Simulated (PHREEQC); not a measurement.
Solution (25 °C): 0.77 mol MgSO4, 0.086 mol KCl and 0.45 mol LiCl per kg of water. It is in equilibrium with CO2 at log p = -2 (atm). Otherwise closed; pH follows from the charge balance.

Model: Pitzer model, pitzer.dat, run in PHREEQC.

Each row changes one thing in this solution. This is a speciation only: nothing precipitates in the calculation.

| case | pH | HCO3- (mol/kgw) | HSO4- (mol/kgw) | CO3-2 (mol/kgw) |
|---|---|---|---|---|
| as made | 5.00 | 4.50e-5 | 3.20e-5 | 1.30e-8 |
| LiCl from 0.45 to 0.9 mol/kgw | 4.95 | 4.54e-5 | 3.42e-5 | 1.55e-8 |
| 0.056 mol/kgw SrBr2 added | 4.99 | 4.46e-5 | 3.21e-5 | 1.37e-8 |
| KCl left out | 5.01 | 4.56e-5 | 3.23e-5 | 1.34e-8 |
| MgSO4 replaced by Na2SO4 at the same molality | 5.14 | 5.84e-5 | 4.61e-5 | 3.67e-9 |
| LiCl left out | 5.05 | 4.46e-5 | 2.99e-5 | 1.06e-8 |

Some of these states are supersaturated (in Celestite, for instance). In brines, pH and single-ion activities rest on the MacInnes convention.
